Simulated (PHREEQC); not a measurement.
Part of a PHREEQC output (ion-association model, wateq4f.dat) (species under 1e-09 mol/kgw left out):

```
Initial solution 1.

-----------------------------Solution composition------------------------------

	Elements           Molality       Moles

	B                 1.980e-02   1.980e-02
	Cl                1.000e-03   1.000e-03
	N(5)              4.400e-02   4.400e-02
	Ni                2.200e-02   2.200e-02

----------------------------Description of solution----------------------------

                                       pH  =   3.075      Charge balance
                                       pe  =   4.000
                        Activity of water  =   0.999
                 Ionic strength (mol/kgw)  =   6.696e-02
                       Mass of water (kg)  =   1.000e+00
                 Total alkalinity (eq/kg)  =  -1.000e-03
                       Temperature (°C)  =  25.00
                  Electrical balance (eq)  =  -1.189e-12
 Percent error, 100*(Cat-|An|)/(Cat+|An|)  =  -0.00
                               Iterations  =   5
                                  Total H  = 1.110728e+02
                                  Total O  = 5.569762e+01

----------------------------Distribution of species----------------------------

                                               Log       Log       Log    mole V
   Species          Molality    Activity  Molality  Activity     Gamma  cm³/mol

   H+              1.000e-03   8.419e-04    -3.000    -3.075    -0.075      0.00
   H2O             5.551e+01   9.985e-01     1.744    -0.001     0.000     18.07
B             1.980e-02
   H3BO3           1.980e-02   2.011e-02    -1.703    -1.697     0.007     (0)
   H2BO3-          1.766e-08   1.374e-08    -7.753    -7.862    -0.109     (0)
Cl            1.000e-03
   Cl-             9.776e-04   7.753e-04    -3.010    -3.111    -0.101     (0)
   NiCl+           2.227e-05   1.791e-05    -4.652    -4.747    -0.095     (0)
   NiCl2           4.964e-08   5.041e-08    -7.304    -7.297     0.007     (0)
N(5)          4.400e-02
   NO3-            4.400e-02   3.454e-02    -1.357    -1.462    -0.105     (0)
Ni            2.200e-02
   Ni+2            2.198e-02   9.196e-03    -1.658    -2.036    -0.378     (0)
   NiCl+           2.227e-05   1.791e-05    -4.652    -4.747    -0.095     (0)
   NiCl2           4.964e-08   5.041e-08    -7.304    -7.297     0.007     (0)
   NiOH+           1.872e-09   1.506e-09    -8.728    -8.822    -0.095     (0)

------------------------------Saturation indices-------------------------------

  Phase               SI** log IAP   log K(298 K,   1 atm)

  Bunsenite        -8.34      4.11   12.45  NiO
  H2(g)           -14.15    -17.30   -3.15  H2
  H2O(g)           -1.51     -0.00    1.51  H2O
  Ni(OH)2          -6.69      4.11   10.80  Ni(OH)2
  O2(g)           -54.89    -57.78   -2.89  O2

**For a gas, SI = log10(fugacity). Fugacity = pressure * phi / 1 atm.
  For ideal gases, phi = 1.
```

Question: What share of the Cl does its main species hold, and what mean charge does dissolved Cl carry?

Answer: Cl- holds 98 % of the Cl; over all its species the charge per Cl is -0.96.

Precipitation was switched off in this run. Rows of some solids may be left out of the saturation table. The pe isn't typed and stays at its default of 4, so the indices of metals, sulfur and redox gases mean little.
